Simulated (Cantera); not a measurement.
Cantera run:

```python
import numpy as np
import cantera as ct

gas_names = """
    C CH CH2 CH3 CH2OH CH3O CH4 CH3OH CN CO CO2 COOH C2 C2H CHCO,ketyl C2H2,acetylene C2H2,vinylidene
    CH2CO,ketene C2H3,vinyl CH3CN CH3CO,acetyl C2H4 C2H4O,ethylen CH3CHO,ethanal CH3COOH (HCOOH)2 C2H5
    C2H6 CH3OCH3 C2H5OH CCN CNC C2N2 C2O C3 C3H3,propargyl C3H4,allene C3H4,propyne C3H4,cyclo-
    C3H5,allyl C3H6,propylene C3H6,cyclo- C3H6O C3H7,n-propyl C3H7,i-propyl C3H8 C3H8O,1propanol
    C3H8O,2propanol C3O2 C4 C4H2 C4H4,1,3-cyclo- C4H6,butadiene C4H6,2-butyne C4H6,cyclo- C4H8,1-butene
    C4H8,cis2-buten C4H8,tr2-butene C4H8,isobutene C4H8,cyclo- (CH3COOH)2 C4H9,n-butyl C4H9,i-butyl
    C4H9,s-butyl C4H9,t-butyl C4H10,isobutane C4H10,n-butane C4N2 C5 C5H6,1,3cyclo- C5H8,cyclo-
    C5H10,1-pentene C5H10,cyclo- C5H11,pentyl C5H11,t-pentyl C5H12,n-pentane C5H12,i-pentane
    CH3C(CH3)2CH3 C6H2 C6H5,phenyl C6H5O,phenoxy C6H6 C6H5OH,phenol C6H10,cyclo- C6H12,1-hexene
    C6H12,cyclo- C6H13,n-hexyl C7H7,benzyl C7H8 C7H8O,cresol C7H14,1-heptene C7H15,n-heptyl
    C7H16,n-heptane C8H8,styrene C8H10,ethylbenz C8H16,1-octene C8H17,n-octyl C8H18,isooctane
    C8H18,n-octane C9H19,n-nonyl C10H8,naphthale C10H21,n-decyl C12H9,o-bipheny C12H10,bipheny H HCN HCO
    HCCN HNC HNCO HNO HNO2 HNO3 HO2 H2 HCHO,formaldehy HCOOH H2O H2O2 N NCO NH NH2 NH3 NH2OH NO NO2 NO3
    N2 N2H2 N2H4 N2O O OH O2 O3 Si SiC SiC2 SiC4H12 SiH SiH2 SiH3 SiH4 SiN SiO SiO2 Si2 Si2C Si2N Si3
""".split()
cond_names = """
    C(gr) C6H6(L) C7H8(L) C8H18(L),n-octa H2O(s) H2O(L) Si(cr) Si(L) SiC(b) SiO2(Lqz) SiO2(hqz) SiO2(L)
    Si2N2O(s) Si3N4(a)
""".split()


def load(file, names, dense=False):
    # The tables refer to 1 bar. Condensed volumes are neglected.
    table = {s.name: s for s in ct.Species.list_from_file(file)}
    out = []
    for n in names:
        d = dict(table[n].input_data)
        d["thermo"] = dict(d["thermo"], **{"reference-pressure": 1e5})
        if dense:
            d["equation-of-state"] = {"model": "constant-volume", "density": "1e6 g/cm^3"}
        out.append(ct.Species.from_dict(d))
    return out


gas = ct.Solution(thermo="ideal-gas", species=load("nasa_gas.yaml", gas_names))
cond = {s.name: ct.Solution(thermo="fixed-stoichiometry", species=[s], name=s.name)
        for s in load("nasa_condensed.yaml", cond_names, dense=True)}
atoms = {
    'SiC': {'Si': 1, 'C': 1},
    'N2O': {'N': 2, 'O': 1},
    'H2': {'H': 2},
}
top_T = {'C(gr)': 4500, 'SiC(b)': 3050, 'Si2N2O(s)': 2100, 'Si3N4(a)': 2400}  # K; cautious upper limits of use, not melting points


def equilibrate(T, P, feed):
    n = {}
    for name, mol in feed.items():
        for a, k in atoms[name].items():
            n[a] = n.get(a, 0.0) + k * mol
    gas.TPX = T, P, n
    mass = sum(n.values()) * gas.mean_molecular_weight
    gas.equilibrate("TP")
    valid = [c for c in cond.values() if c.min_temp <= T <= top_T.get(c.name, c.max_temp)]
    mix = ct.Mixture([(gas, mass / gas.mean_molecular_weight)] + [(c, 0.0) for c in valid])
    mix.T, mix.P = T, P
    mix.equilibrate("TP", solver="vcs", rtol=1e-11, max_steps=5000)
    return mix


results = []
P = 8500  # Pa
for T in [998, 1098, 1198, 1298, 1398, 1498, 1598, 1698, 1798, 1898, 1998, 2098, 2198]:
    for m in [0.066, 0.18, 0.29, 0.4, 0.51, 0.62, 0.73, 0.84, 0.95]:
        feed = {'SiC': 1, 'N2O': m, 'H2': 540}  # mol
        mix = equilibrate(T, P, feed)
        results.append((T, P, feed, dict(zip(mix.species_names, mix.species_moles))))

for T, P, feed, n in results:
    print(f"{T:7g} {feed['N2O']:10.4g}  " + (" + ".join(c for c in cond_names if n.get(c, 0) > 1e-12) or "gas only"))
```

Result:

```
    998      0.066  SiC(b) + Si2N2O(s)
    998       0.18  SiC(b) + Si2N2O(s)
    998       0.29  SiC(b) + Si2N2O(s)
    998        0.4  SiC(b) + Si2N2O(s)
    998       0.51  SiO2(hqz) + Si2N2O(s)
    998       0.62  SiO2(hqz) + Si2N2O(s)
    998       0.73  SiO2(hqz) + Si2N2O(s)
    998       0.84  SiO2(hqz) + Si2N2O(s)
    998       0.95  SiO2(hqz) + Si2N2O(s)
   1098      0.066  SiC(b) + Si2N2O(s)
   1098       0.18  SiC(b) + Si2N2O(s)
   1098       0.29  SiC(b) + Si2N2O(s)
   1098        0.4  SiC(b) + Si2N2O(s)
   1098       0.51  Si2N2O(s)
   1098       0.62  Si2N2O(s)
   1098       0.73  Si2N2O(s)
   1098       0.84  SiO2(hqz) + Si2N2O(s)
   1098       0.95  SiO2(hqz) + Si2N2O(s)
   1198      0.066  SiC(b) + Si2N2O(s)
   1198       0.18  SiC(b) + Si2N2O(s)
   1198       0.29  SiC(b) + Si2N2O(s)
   1198        0.4  C(gr) + SiC(b) + Si2N2O(s)
   1198       0.51  C(gr) + SiC(b) + Si2N2O(s)
   1198       0.62  C(gr) + Si2N2O(s)
   1198       0.73  C(gr) + Si2N2O(s)
   1198       0.84  Si2N2O(s)
   1198       0.95  Si2N2O(s)
   1298      0.066  SiC(b) + Si2N2O(s)
   1298       0.18  SiC(b) + Si2N2O(s)
   1298       0.29  SiC(b) + Si2N2O(s)
   1298        0.4  SiC(b) + Si2N2O(s)
   1298       0.51  C(gr) + SiC(b) + Si2N2O(s)
   1298       0.62  C(gr) + SiC(b) + Si2N2O(s)
   1298       0.73  C(gr) + Si2N2O(s)
   1298       0.84  C(gr) + Si2N2O(s)
   1298       0.95  C(gr) + Si2N2O(s)
   1398      0.066  SiC(b) + Si2N2O(s)
   1398       0.18  SiC(b) + Si2N2O(s)
   1398       0.29  SiC(b) + Si2N2O(s)
   1398        0.4  SiC(b) + Si2N2O(s)
   1398       0.51  SiC(b) + Si2N2O(s)
   1398       0.62  SiC(b) + Si2N2O(s)
   1398       0.73  SiC(b) + Si2N2O(s)
   1398       0.84  SiC(b) + Si2N2O(s)
   1398       0.95  SiC(b) + Si2N2O(s)
   1498      0.066  SiC(b)
   1498       0.18  SiC(b) + Si2N2O(s)
   1498       0.29  SiC(b) + Si2N2O(s)
   1498        0.4  SiC(b) + Si2N2O(s)
   1498       0.51  SiC(b) + Si2N2O(s)
   1498       0.62  SiC(b) + Si2N2O(s)
   1498       0.73  SiC(b) + Si2N2O(s)
   1498       0.84  SiC(b) + Si2N2O(s)
   1498       0.95  SiC(b) + Si2N2O(s)
   1598      0.066  SiC(b)
   1598       0.18  SiC(b)
   1598       0.29  SiC(b)
   1598        0.4  SiC(b)
   1598       0.51  SiC(b)
   1598       0.62  SiC(b)
   1598       0.73  SiC(b)
   1598       0.84  SiC(b)
   1598       0.95  SiC(b)
   1698      0.066  SiC(b)
   1698       0.18  SiC(b)
   1698       0.29  SiC(b)
   1698        0.4  SiC(b)
   1698       0.51  SiC(b)
   1698       0.62  SiC(b)
   1698       0.73  SiC(b)
   1698       0.84  SiC(b)
   1698       0.95  SiC(b)
   1798      0.066  SiC(b)
   1798       0.18  SiC(b)
   1798       0.29  SiC(b)
   1798        0.4  SiC(b)
   1798       0.51  SiC(b)
   1798       0.62  SiC(b)
   1798       0.73  SiC(b)
   1798       0.84  SiC(b)
   1798       0.95  SiC(b)
   1898      0.066  SiC(b)
   1898       0.18  SiC(b)
   1898       0.29  SiC(b)
   1898        0.4  SiC(b)
   1898       0.51  SiC(b)
   1898       0.62  SiC(b)
   1898       0.73  SiC(b)
   1898       0.84  SiC(b)
   1898       0.95  SiC(b)
   1998      0.066  SiC(b)
   1998       0.18  SiC(b)
   1998       0.29  SiC(b)
   1998        0.4  SiC(b)
   1998       0.51  SiC(b)
   1998       0.62  SiC(b)
   1998       0.73  SiC(b)
   1998       0.84  SiC(b)
   1998       0.95  SiC(b)
   2098      0.066  SiC(b)
   2098       0.18  SiC(b)
   2098       0.29  SiC(b)
   2098        0.4  SiC(b)
   2098       0.51  SiC(b)
   2098       0.62  SiC(b)
   2098       0.73  SiC(b)
   2098       0.84  SiC(b)
   2098       0.95  SiC(b)
   2198      0.066  SiC(b)
   2198       0.18  SiC(b)
   2198       0.29  SiC(b)
   2198        0.4  SiC(b)
   2198       0.51  gas only
   2198       0.62  gas only
   2198       0.73  gas only
   2198       0.84  gas only
   2198       0.95  gas only
```

Cantera equilibrium calculation (NASA polynomials, part measured and part estimated; ideal gas, pure solids and liquids). Mutual solubility and eutectic melting of coexisting phases are not modelled.
